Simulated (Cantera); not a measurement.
Mixture: C2H4 : O2 : N2 = 1 : 2.5 : 9.4 (molar parts), equivalence ratio 1.2, at 3.90 bar, adiabatic and at constant pressure. Ignition delay is the time to a rise of 400 K.

Cantera simulation using GRI-Mech 3.0 (53 species, 325 reactions); the numbers are that mechanism's predictions, not measurements. GRI-Mech 3.0 was tuned for natural gas; its chemistry of ethylene as a main component is partial and can be far from experiment.

### Question
What does this change do: C2H4 1 to 0.41 parts?

### Answer
| quantity | before | after |
|---|---|---|
| delay at 1125 K | 5.82 ms | 4.37 ms |
| delay at 1175 K | 1.37 ms | 1.13 ms |
| delay at 1225 K | 0.380 ms | 0.323 ms |
| delay at 1275 K | 0.121 ms | 0.106 ms |
| delay at 1325 K | 47.1 µs | 49.5 µs |
| delay at 1375 K | 24.7 µs | 30.0 µs |
| delay at 1425 K | 15.8 µs | 20.6 µs |
| apparent activation energy between 1325 and 1425 K | 170 kJ/mol | 140 kJ/mol |

### Question
What does this change do: O2 2.5 to 1.5 parts?

### Answer
| quantity | before | after |
|---|---|---|
| delay at 1125 K | 5.82 ms | 7.98 ms |
| delay at 1175 K | 1.37 ms | 1.83 ms |
| delay at 1225 K | 0.380 ms | 0.477 ms |
| delay at 1275 K | 0.121 ms | 0.146 ms |
| delay at 1325 K | 47.1 µs | 55.6 µs |
| delay at 1375 K | 24.7 µs | 28.8 µs |
| delay at 1425 K | 15.8 µs | 18.4 µs |
| apparent activation energy between 1325 and 1425 K | 170 kJ/mol | 170 kJ/mol |

### Question
What does this change do: pressure from 3.90 bar to 2.00 bar?

### Answer
```json
[
 {"quantity": "delay at 1125 K", "before": "5.82 ms", "after": "4.64 ms"},
 {"quantity": "delay at 1175 K", "before": "1.37 ms", "after": "1.10 ms"},
 {"quantity": "delay at 1225 K", "before": "0.380 ms", "after": "0.308 ms"},
 {"quantity": "delay at 1275 K", "before": "0.121 ms", "after": "0.110 ms"},
 {"quantity": "delay at 1325 K", "before": "47.1 µs", "after": "55.7 µs"},
 {"quantity": "delay at 1375 K", "before": "24.7 µs", "after": "35.2 µs"},
 {"quantity": "delay at 1425 K", "before": "15.8 µs", "after": "24.9 µs"},
 {"quantity": "apparent activation energy between 1325 and 1425 K", "before": "170 kJ/mol", "after": "130 kJ/mol"}
]
```
